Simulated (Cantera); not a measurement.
**HMDSO + O₂ (silicon oxide and oxynitride deposition)**

A closed system holds: 1 mol HMDSO, a varied amount of O₂, at 20.0 mbar.

These are equilibrium values from Cantera (NASA tables, ideal gas, pure condensed phases), not measurements of a reactor. Candidate condensed phases: C, C₆H₆, C₇H₈, C₈H₁₈, H₂O, Si, SiC, SiO₂; 123 gas species. The feed counts by its element totals alone. Mutual solubility and eutectic melting of coexisting phases are not modelled. The tables hold silica as quartz up to 1696 K and as liquid above; real silica turns to tridymite and cristobalite and melts near 1996 K. Rates play no part.

Stable condensed phases:

```
T in °C \ n(O₂) in mol
         0.099  0.21  0.45  0.95     2   4.3   9.2    20
   1250      A     A     A     A     B     B     C     C
   1175      A     A     A     A     B     B     C     C
   1100      A     D     D     D     D     E     C     C
   1025      D     D     D     D     E     E     C     C
    950      D     D     D     D     E     E     C     C
    875      D     D     D     D     E     E     C     C
    800      D     D     D     D     E     E     C     C
    725      D     D     D     D     E     E     C     C
    650      D     D     D     D     E     E     C     C
    575      D     D     D     D     E     E     C     C
```

A: C + SiC; B: SiC + SiO₂; C: SiO₂; D: C + SiC + SiO₂; E: C + SiO₂.
